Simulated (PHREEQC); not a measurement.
PHREEQC input (Pitzer model, pitzer.dat):

```
SOLUTION 1
  temp 20
  units mol/kgw
  pH 7 charge
  S(6) 0.011
  C(4) 0.002
  Na 0.002
END
```

Output (species under 1e-12 mol/kgw left out):

```
Initial solution 1.

-----------------------------Solution composition------------------------------

	Elements           Molality       Moles

	C(4)              2.000e-03   2.000e-03
	Na                2.000e-03   2.000e-03
	S(6)              1.100e-02   1.100e-02

----------------------------Description of solution----------------------------

                                       pH  =   1.877      Charge balance
                                       pe  =   4.000
    Specific Conductance (µS/cm,  20°C)  = 5391
                        Density (g/cm³)  =   0.99908
                               Volume (L)  =   1.00214
                        Activity of water  =   0.999
                 Ionic strength (mol/kgw)  =   2.415e-02
                       Mass of water (kg)  =   1.000e+00
                 Total alkalinity (eq/kg)  =  -2.000e-02
                       Total CO2 (mol/kg)  =   2.000e-03
                       Temperature (°C)  =  20.00
                  Electrical balance (eq)  =   4.389e-14
 Percent error, 100*(Cat-|An|)/(Cat+|An|)  =   0.00
                               Iterations  =  15
                         Gamma iterations  =   3
                      Osmotic coefficient  =   0.92274
                         Density of water  =   0.99820
                                  Total H  = 1.110324e+02
                                  Total O  = 5.555422e+01

----------------------------Distribution of species----------------------------

                                                    MacInnes  MacInnes
                                MacInnes       Log       Log       Log    mole V
   Species          Molality    Activity  Molality  Activity     Gamma  cm³/mol

   H+              1.558e-02   1.327e-02    -1.808    -1.877    -0.069      0.00
   H2O             5.551e+01   9.995e-01     1.744    -0.000     0.000     18.05
C(4)          2.000e-03
   CO2             2.000e-03   2.002e-03    -2.699    -2.698     0.001     34.19
   HCO3-           7.486e-08   6.410e-08    -7.126    -7.193    -0.067     24.49
Na            2.000e-03
   Na+             2.000e-03   1.719e-03    -2.699    -2.765    -0.066     -1.58
S(6)          1.100e-02
   SO4-2           6.576e-03   3.476e-03    -2.182    -2.459    -0.277     14.32
   HSO4-           4.424e-03   3.830e-03    -2.354    -2.417    -0.063     40.02

------------------------------Saturation indices-------------------------------

  Phase               SI** log IAP   log K(293 K,   1 atm)

  Burkeite        -36.44    -37.21   -0.77  Na6CO3(SO4)2
  CO2(g)           -1.29     -2.70   -1.41  CO2
  H2O(g)           -1.63     -0.00    1.63  H2O
  Mirabilite       -6.53     -7.99   -1.46  Na2SO4:10H2O
  Nahcolite        -9.60    -20.34  -10.74  NaHCO3
  Natron          -20.41    -21.23   -0.82  Na2CO3:10H2O
  Thenardite       -7.71     -7.99   -0.28  Na2SO4
  Trona           -30.19    -41.58  -11.38  Na3H(CO3)2:2H2O

**For a gas, SI = log10(fugacity). Fugacity = pressure * phi / 1 atm.
  For ideal gases, phi = 1.
```

This is a speciation only: nothing precipitates in the calculation. Rows of some solids may be left out of the saturation table. The pe isn't typed and stays at its default of 4, so the indices of metals, sulfur and redox gases mean little.
